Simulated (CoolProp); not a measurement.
The fluid at 502.27 K and 0.157 MPa is throttled through a valve to 0.103 MPa with no heat exchange. The same conditions are run with several fluids, on thermodynamics alone (safety and materials aside).

The numbers come from the reference Helmholtz-energy equation of state of each fluid (o-xylene: Zhou 2012; octamethyltrisiloxane (MDM): Thol 2017; octamethylcyclotetrasiloxane (D4): Thol 2015; 1-butene: Lemmon 2005; dry air: Lemmon 2000) in CoolProp. Blends and air are pseudo-pure fits.

Question: Rank o-xylene, octamethyltrisiloxane (MDM), octamethylcyclotetrasiloxane (D4), 1-butene, dry air by temperature change (K), highest first.

Answer: dry air (-0.0), 1-butene (-0.3), octamethyltrisiloxane (MDM) (-0.7), octamethylcyclotetrasiloxane (D4) (-0.8), o-xylene (-0.9)

```csv
fluid,final density (kg/m³)
o-xylene,2.68
octamethyltrisiloxane (MDM),6.08
octamethylcyclotetrasiloxane (D4),7.72
1-butene,1.39
dry air,0.714
```
